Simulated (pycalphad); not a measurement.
Computed with pycalphad from the COST 507 light-alloy database (1999), at 1 atm. The database dates from 1999; later assessments differ in places, in temperatures and in the compounds included. Phase fractions are per mole of atoms.

Problem. Give the equilibrium state of Al-1.835Si-1.583C (wt.%) at 800 K.

Solution. 
```
T = 800.00 K, P = 101325 Pa, N = 1 mol of atoms
G = -31610 J/mol, H = 11319 J/mol, S = 53.66 J/(mol K)  (SER reference)
chemical potentials (J/mol): Al -30236, Si -21803, C -73797
phase             fraction      x(Al)      x(Si)       x(C)
FCC_A1              0.9215     0.9907     0.0093   2.75e-13
AL4SIC4             0.0785     0.4444     0.1111     0.4444
```

Problem. Give the equilibrium state of Al-1.835Si-1.583C (wt.%) at 1325 K.

Solution. LIQUID, fraction 0.919, with 2.0 Si, <0.01 C wt.%; AL4C3, fraction 0.081, with 0.09 Si, 25.0 C wt.%.

Database names, with the compositions (at.%) that they take in these runs: AL4C3: Al 57 C 43; AL4SIC4: Al 44 C 44 Si 11. FCC_A1 is fcc.
